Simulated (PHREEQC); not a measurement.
## Copper plating or etch bath: an equilibrium model

Make-up at 25 °C: 96 mmol/kgw CuSO4, 0.09 mmol/kgw H2SO4 and 18 mmol/kgw Na2SO4. Closed to the air; pH follows from the charge balance.

Computed with PHREEQC (ion-association model, wateq4f.dat).

Task: Give the saturation index SI = log(IAP/K) of Cu(OH)2 (Cu(OH)2), Chalcanthite (CuSO4:5H2O), Tenorite (CuO), Antlerite (Cu3(OH)4SO4), Mirabilite (Na2SO4:10H2O), Brochantite (Cu4(OH)6SO4), before anything precipitates. Which could form?

Result: Cu(OH)2 -1.98; Chalcanthite -0.97; Tenorite -0.96; Antlerite +1.43; Mirabilite -3.89; Brochantite +1.03. Supersaturated: Antlerite, Brochantite. (pH 4.25.)
